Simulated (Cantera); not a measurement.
Source: NASA polynomial tables (part measured, part estimated), evaluated in Cantera. Values are per mole of reaction as written; species without (g) are pure solids or liquids, kept so even where they would boil at 1 bar.

Q: Between 450 and 700 K, where is each reaction favourable under standard conditions?
- 3 LiCl + 12 H(g) + 4 N(g) ⇌ Li₃N + 3 NH₄Cl

A: 
- 3 LiCl + 12 H(g) + 4 N(g) ⇌ Li₃N + 3 NH₄Cl: ΔG° is -3567 kJ at 450 K and -3101 kJ at 700 K; it stays negative (K > 1). ΔH° is -4417 kJ and ΔS° -1881 J/K at 700 K.
